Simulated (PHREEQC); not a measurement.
Part of a PHREEQC output (ion-association model, wateq4f.dat) (species under 1e-09 mol/kgw left out):

```
Initial solution 1.

-----------------------------Solution composition------------------------------

	Elements           Molality       Moles

	Cl                5.033e-01   5.033e-01
	Cu(2)             2.500e-01   2.500e-01
	N(5)              8.900e-05   8.900e-05
	Na                3.300e-03   3.300e-03

----------------------------Description of solution----------------------------

                                       pH  =   3.997      Charge balance
                                       pe  =   4.000
                        Activity of water  =   0.988
                 Ionic strength (mol/kgw)  =   6.542e-01
                       Mass of water (kg)  =   1.000e+00
                 Total alkalinity (eq/kg)  =  -8.900e-05
                       Temperature (°C)  =  20.00
                  Electrical balance (eq)  =   1.833e-09
 Percent error, 100*(Cat-|An|)/(Cat+|An|)  =   0.00
                               Iterations  =   8
                                  Total H  = 1.110126e+02
                                  Total O  = 5.550653e+01

----------------------------Distribution of species----------------------------

                                               Log       Log       Log    mole V
   Species          Molality    Activity  Molality  Activity     Gamma  cm³/mol

   H+              1.330e-04   1.007e-04    -3.876    -3.997    -0.121      0.00
   H2O             5.551e+01   9.880e-01     1.744    -0.005     0.000     18.05
Cl            5.033e-01
   Cl-             4.520e-01   2.836e-01    -0.345    -0.547    -0.202     (0)
   CuCl+           4.436e-02   2.808e-02    -1.353    -1.552    -0.199     (0)
   CuCl2           3.482e-03   4.048e-03    -2.458    -2.393     0.065     (0)
   CuCl3-          5.880e-06   3.723e-06    -5.231    -5.429    -0.199     (0)
   CuCl4-2         2.377e-08   4.703e-09    -7.624    -8.328    -0.704     (0)
Cu(2)         2.500e-01
   Cu+2            2.021e-01   4.719e-02    -0.694    -1.326    -0.632     (0)
   CuCl+           4.436e-02   2.808e-02    -1.353    -1.552    -0.199     (0)
   CuCl2           3.482e-03   4.048e-03    -2.458    -2.393     0.065     (0)
   Cu2(OH)2+2      1.824e-05   5.667e-06    -4.739    -5.247    -0.508     (0)
   CuOH+           7.317e-06   4.632e-06    -5.136    -5.334    -0.199     (0)
   CuCl3-          5.880e-06   3.723e-06    -5.231    -5.429    -0.199     (0)
   Cu(OH)2         8.171e-08   9.499e-08    -7.088    -7.022     0.065     (0)
   CuCl4-2         2.377e-08   4.703e-09    -7.624    -8.328    -0.704     (0)
N(5)          8.900e-05
   NO3-            8.900e-05   5.266e-05    -4.051    -4.278    -0.228     (0)
Na            3.300e-03
   Na+             3.300e-03   2.339e-03    -2.481    -2.631    -0.149     (0)

------------------------------Saturation indices-------------------------------

  Phase               SI** log IAP   log K(293 K,   1 atm)

  Atacamite         1.20      8.78    7.57  Cu2(OH)3Cl
  Cu(OH)2          -2.17      6.66    8.83  Cu(OH)2
  Cu2(OH)3NO3      -4.41      5.04    9.46  Cu2(OH)3NO3
  H2(g)           -15.99    -19.12   -3.13  H2
  H2O(g)           -1.65     -0.01    1.64  H2O
  Halite           -4.75     -3.18    1.57  NaCl
  Melanothallite   -6.30     -2.42    3.88  CuCl2
  O2(g)           -52.93    -55.79   -2.85  O2
  Tenorite         -1.15      6.66    7.81  CuO

**For a gas, SI = log10(fugacity). Fugacity = pressure * phi / 1 atm.
  For ideal gases, phi = 1.
```

Question: What share of the Cu does its main species hold, and what mean charge does dissolved Cu carry?

Answer: Cu+2 holds 81 % of the Cu; over all its species the charge per Cu is 1.79.

No solid was allowed to form. Saturation is exceeded, for instance for Atacamite; the values hold only as long as no solid forms. Rows of some solids may be left out of the saturation table. The pe isn't typed and stays at its default of 4, so the indices of metals, sulfur and redox gases mean little.
